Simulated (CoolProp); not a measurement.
Vapour pressure (bar) of CF3OCH3 (HFE-143m): the reference equation beside estimates from Tc = 377.9 K, pc = 36.45 bar, ω = 0.289. Clausius-Clapeyron is anchored at 291.9 K with a constant enthalpy of vaporisation of 18.33 kJ/mol.

The numbers come from the reference Helmholtz-energy equation of state, Akasaka 2012 in CoolProp.

| T (K) | reference | Lee-Kesler | Clausius-Clapeyron | van der Waals | Soave-Redlich-Kwong |
|---|---|---|---|---|---|
| 245.8 | 0.8566 | 0.8511 | 1.155 | 4.968 | 0.8529 |
| 261.2 | 1.642 | 1.644 | 1.960 | 6.846 | 1.643 |
| 276.5 | 2.886 | 2.905 | 3.127 | 9.121 | 2.904 |
| 291.9 | 4.763 | 4.804 | 4.763 | 11.85 | 4.814 |
| 307.3 | 7.441 | 7.503 | 6.955 | 15.06 | 7.548 |
| 322.7 | 11.11 | 11.19 | 9.795 | 18.76 | 11.30 |
| 338.1 | 16.00 | 16.07 | 13.37 | 22.99 | 16.29 |
| 353.4 | 22.29 | 22.38 | 17.73 | 27.72 | 22.67 |
| 368.8 | 30.44 | 30.55 | 23.01 | 33.03 | 30.77 |

Absolute difference from the reference over all 9 rows, mean and median: Lee-Kesler 0.6 and 0.6 %, Clausius-Clapeyron 15.8 and 16.4 %, van der Waals 156.6 and 102.4 %, Soave-Redlich-Kwong 1.1 and 1.1 %.
